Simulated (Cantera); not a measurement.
**Premixed flame**

A freely propagating, adiabatic, planar premixed flame of 6.14 % C₂H₆, 19.5 % O₂, 73.7 % N₂, 0.675 % H₂, unburnt at 350 K and 150000 Pa; mixture-averaged transport, grid criteria slope 0.08 and curve 0.16, no radiation.

Cantera simulation using GRI-Mech 3.0 (53 species, 325 reactions); the numbers are that mechanism's predictions, not measurements. Burning velocities carry a grid error of a few per cent, more on coarse grids.

```json
[
 {"z (mm)": "-0.740", "T (K)": "350", "u (m/s)": "0.521", "x C₂H₆": "0.0613", "x O₂": "0.195", "x NO": "<1e-8", "x HCN": "<1e-8", "x NO₂": "<1e-8", "x HO₂": "8.57e-8"},
 {"z (mm)": "-0.493", "T (K)": "352", "u (m/s)": "0.524", "x C₂H₆": "0.0612", "x O₂": "0.195", "x NO": "<1e-8", "x HCN": "<1e-8", "x NO₂": "<1e-8", "x HO₂": "8.67e-7"},
 {"z (mm)": "-0.370", "T (K)": "360", "u (m/s)": "0.537", "x C₂H₆": "0.0610", "x O₂": "0.194", "x NO": "<1e-8", "x HCN": "<1e-8", "x NO₂": "2.95e-8", "x HO₂": "4.15e-6"},
 {"z (mm)": "-0.247", "T (K)": "427", "u (m/s)": "0.642", "x C₂H₆": "0.0596", "x O₂": "0.188", "x NO": "1.05e-7", "x HCN": "1.06e-7", "x NO₂": "3.07e-7", "x HO₂": "4.46e-5"},
 {"z (mm)": "-0.123", "T (K)": "886", "u (m/s)": "1.37", "x C₂H₆": "0.0430", "x O₂": "0.147", "x NO": "3.00e-6", "x HCN": "1.53e-6", "x NO₂": "1.14e-6", "x HO₂": "0.000378"},
 {"z (mm)": "-0.0617", "T (K)": "1340", "u (m/s)": "2.12", "x C₂H₆": "0.0192", "x O₂": "0.102", "x NO": "8.57e-6", "x HCN": "3.76e-6", "x NO₂": "3.15e-7", "x HO₂": "0.000310"},
 {"z (mm)": "0", "T (K)": "1753", "u (m/s)": "2.82", "x C₂H₆": "0.00132", "x O₂": "0.0529", "x NO": "1.68e-5", "x HCN": "7.23e-6", "x NO₂": "1.96e-8", "x HO₂": "0.000125"},
 {"z (mm)": "0.0617", "T (K)": "1927", "u (m/s)": "3.10", "x C₂H₆": "3.91e-6", "x O₂": "0.0247", "x NO": "2.83e-5", "x HCN": "7.04e-6", "x NO₂": "<1e-8", "x HO₂": "1.70e-5"},
 {"z (mm)": "0.123", "T (K)": "1979", "u (m/s)": "3.17", "x C₂H₆": "<1e-8", "x O₂": "0.0147", "x NO": "3.65e-5", "x HCN": "3.42e-6", "x NO₂": "<1e-8", "x HO₂": "6.63e-6"},
 {"z (mm)": "0.247", "T (K)": "2030", "u (m/s)": "3.23", "x C₂H₆": "<1e-8", "x O₂": "0.00954", "x NO": "4.36e-5", "x HCN": "5.86e-7", "x NO₂": "<1e-8", "x HO₂": "4.19e-6"},
 {"z (mm)": "0.493", "T (K)": "2091", "u (m/s)": "3.31", "x C₂H₆": "<1e-8", "x O₂": "0.00700", "x NO": "5.02e-5", "x HCN": "2.81e-8", "x NO₂": "<1e-8", "x HO₂": "2.86e-6"},
 {"z (mm)": "0.986", "T (K)": "2156", "u (m/s)": "3.40", "x C₂H₆": "<1e-8", "x O₂": "0.00481", "x NO": "5.89e-5", "x HCN": "<1e-8", "x NO₂": "<1e-8", "x HO₂": "1.76e-6"},
 {"z (mm)": "1.97", "T (K)": "2211", "u (m/s)": "3.48", "x C₂H₆": "<1e-8", "x O₂": "0.00285", "x NO": "7.04e-5", "x HCN": "<1e-8", "x NO₂": "<1e-8", "x HO₂": "9.46e-7"}
]
```
x: mole fraction of selected species; z is measured from the peak of heat release.

```json
{
 "laminar_burning_velocity": "52.0 cm/s",
 "thermal_thickness": "0.247 mm",
 "peak x(HCN)": "8.05e-6",
 "peak x(HO₂)": "0.000383",
 "grid_points": "147"
}
```
